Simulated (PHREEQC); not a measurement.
NH3 is added in steps, without added water, to 1 kg of water holding 0.044 mol/kgw H3AsO4 and 4.8e-05 mol/kgw NaHCO3, at 25 °C. O2 is buffered at 0.21 atm. CO2 from the air is kept out. The run lets Nahcolite, Natron precipitate or redissolve, and no other solid.

Base run: PHREEQC, ion-association model, wateq4f.dat. Each further column changes one thing. The table gives H3AsO4 (mol/kgw).

```json
[
 {"NH3 added (mol)": "0", "base": "0.0302", "diluted 5-fold with water": "(withheld)", "0.00058 mol/kgw H4SiO4 added": "0.0302", "NaHCO3 left out": "0.0302", "no solid may form": "0.0302"},
 {"NH3 added (mol)": "0.011", "base": "0.0247", "diluted 5-fold with water": "3.48e-7", "0.00058 mol/kgw H4SiO4 added": "0.0247", "NaHCO3 left out": "0.0247", "no solid may form": "0.0247"},
 {"NH3 added (mol)": "0.01925", "base": "0.0194", "diluted 5-fold with water": "(withheld)", "0.00058 mol/kgw H4SiO4 added": "0.0194", "NaHCO3 left out": "0.0195", "no solid may form": "0.0194"},
 {"NH3 added (mol)": "0.03025", "base": "0.0113", "diluted 5-fold with water": "6.22e-12", "0.00058 mol/kgw H4SiO4 added": "0.0113", "NaHCO3 left out": "0.0114", "no solid may form": "0.0113"},
 {"NH3 added (mol)": "0.04125", "base": "0.00232", "diluted 5-fold with water": "1.80e-12", "0.00058 mol/kgw H4SiO4 added": "0.00232", "NaHCO3 left out": "0.00236", "no solid may form": "0.00232"},
 {"NH3 added (mol)": "0.0495", "base": "5.51e-6", "diluted 5-fold with water": "9.89e-13", "0.00058 mol/kgw H4SiO4 added": "5.51e-6", "NaHCO3 left out": "5.54e-6", "no solid may form": "5.51e-6"},
 {"NH3 added (mol)": "0.0605", "base": "9.94e-7", "diluted 5-fold with water": "5.47e-13", "0.00058 mol/kgw H4SiO4 added": "9.94e-7", "NaHCO3 left out": "9.96e-7", "no solid may form": "9.94e-7"},
 {"NH3 added (mol)": "0.06875", "base": "3.41e-7", "diluted 5-fold with water": "3.85e-13", "0.00058 mol/kgw H4SiO4 added": "3.41e-7", "NaHCO3 left out": "3.41e-7", "no solid may form": "3.41e-7"},
 {"NH3 added (mol)": "0.07975", "base": "5.38e-8", "diluted 5-fold with water": "2.61e-13", "0.00058 mol/kgw H4SiO4 added": "5.39e-8", "NaHCO3 left out": "5.39e-8", "no solid may form": "5.38e-8"},
 {"NH3 added (mol)": "0.09075", "base": "2.46e-9", "diluted 5-fold with water": "1.88e-13", "0.00058 mol/kgw H4SiO4 added": "2.47e-9", "NaHCO3 left out": "2.46e-9", "no solid may form": "2.46e-9"},
 {"NH3 added (mol)": "0.099", "base": "4.34e-10", "diluted 5-fold with water": "1.52e-13", "0.00058 mol/kgw H4SiO4 added": "4.37e-10", "NaHCO3 left out": "4.34e-10", "no solid may form": "4.34e-10"},
 {"NH3 added (mol)": "0.11", "base": "1.24e-10", "diluted 5-fold with water": "(withheld)", "0.00058 mol/kgw H4SiO4 added": "1.24e-10", "NaHCO3 left out": "1.24e-10", "no solid may form": "1.24e-10"}
]
```

Q: What belongs in the gaps?

A: 
- 0, diluted 5-fold with water: 0.00399
- 0.01925, diluted 5-fold with water: 2.42e-10
- 0.11, diluted 5-fold with water: 1.18e-13

 Solids allowed in the column '0.00058 mol/kgw H4SiO4 added': SiO2(a), Nahcolite, Natron.
